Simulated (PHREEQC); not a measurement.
## Metal-bearing waste water

Solution (25 °C): 0.65 mmol/kgw Pb(NO3)2 and 0.16 mmol/kgw NaH2PO4. Closed to the air; pH follows from the charge balance.

Computed with PHREEQC (ion-association model, wateq4f.dat).

Q: Give the saturation index SI = log(IAP/K) of Litharge (PbO), Pb(OH)2 (Pb(OH)2), before anything precipitates. Which could form?

A: Litharge -5.32; Pb(OH)2 -0.75. All of them are undersaturated. (pH 5.34.)

H3PO4, which wateq4f.dat lacks, is added to it with the constant of phreeqc.dat. The database has no phosphate complexes of Pb.
